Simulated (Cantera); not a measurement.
Feed: 1 mol CCl4, 0.009 mol CH4, equilibrated at 2875 K and 1.90 Pa.

These are equilibrium values from Cantera (NASA tables, ideal gas, pure condensed phases), not measurements of a reactor. Candidate condensed phases: C, C6H6, C7H8, C8H18; 91 gas species. Equilibrium is a limit: real reactors are often held back by kinetics, nucleation or transport.

Base state: Cl 0.832, C 0.129, C3 0.0193, C2 0.0114, H 0.00748, HCl 1.54e-5 (mole fractions); condensed: gas only.

Q: What changes in the equilibrium state with this change: pressure from 1.90 Pa to 2500 Pa?

A: 
```csv
species,before,after
Cl,0.832,0.987
HCl,1.54e-5,0.00679
C3,0.0193,0.00310
C,0.129,0.000586
C2,0.0114,0.000307
C2Cl2,<1e-9,1.27e-5
Cl2,2.25e-7,0.000416
H2,9.48e-8,1.00e-5
"C(graphite), mol",0,0.965
```
The tables' values for CCl are old estimates; treat these amounts as uncertain.
